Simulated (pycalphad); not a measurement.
Source of the numbers: pycalphad with the COST 507 light-alloy database (1999); pressure 1 atm. The data set is of 1999 and partly superseded. Phase fractions are per mole of atoms.

### Question
Give the equilibrium state of Mg-12.06Si-0.38Cu (at.%) at 1170 K.

### Answer
```
T = 1170.00 K, P = 101325 Pa, N = 1 mol of atoms
G = -64728 J/mol, H = 30391 J/mol, S = 81.30 J/(mol K)  (SER reference)
chemical potentials (J/mol): Mg -61970, Si -82340, Cu -141362
phase             fraction      x(Mg)      x(Si)      x(Cu)
LIQUID              0.9357     0.8900     0.1060     0.0041
MG2SI               0.0643     0.6667     0.3333       none
```

### Question
Give the equilibrium state of Mg-12.06Si-0.38Cu (at.%) at 650 K.

### Answer
hcp, fraction 0.627, with <0.01 Si, 0.01 Cu at.%; MG2SI, fraction 0.362, with 33.3 Si, no Cu at.%; CUMG2, fraction 0.011, with no Si, 33.3 Cu at.%.

Database names, with the compositions (at.%) that they take in these runs: MG2SI: Mg 67 Si 33; CUMG2: Mg 67 Cu 33. An entry "none" or "no" means that the model of the phase leaves that element out.
